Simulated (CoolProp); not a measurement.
Vapour-liquid equilibrium of R134a (1) + CF3OCH3 (HFE-143m) (2) at 0.444 MPa; x and y are mole fractions of (1).

The numbers come from the multi-fluid Helmholtz-energy mixture model, Tillner-Roth 1994 and Akasaka 2012; pair parameters Bell 2016 in CoolProp.

```
x      bubble temperature (°C)  y at the bubble point  dew temperature at overall composition x (°C)  liquid density (mol/L)
-----  -----------------------  ---------------------  ---------------------------------------------  ----------------------
0.05                      16.1                  0.059                                           16.2                   11.24
0.125                     15.6                  0.144                                           15.7                   11.32
0.2                       15.2                  0.226                                           15.3                   11.40
0.275                     14.7                  0.305                                           14.9                   11.48
0.35                      14.3                  0.382                                           14.5                   11.56
0.425                     14.0                  0.456                                           14.1                   11.64
0.5                       13.7                  0.530                                           13.8                   11.72
0.575                     13.4                  0.602                                           13.5                   11.80
0.65                      13.1                  0.673                                           13.2                   11.89
0.725                     12.8                  0.744                                           12.9                   11.97
0.8                       12.6                  0.814                                           12.6                   12.06
0.875                     12.4                  0.884                                           12.4                   12.14
0.95                      12.2                  0.953                                           12.2                   12.23
```

No azeotrope shows between x = 0.05 and 0.95.

The pair parameters rest on a limited set of measurements; away from them the model extrapolates.
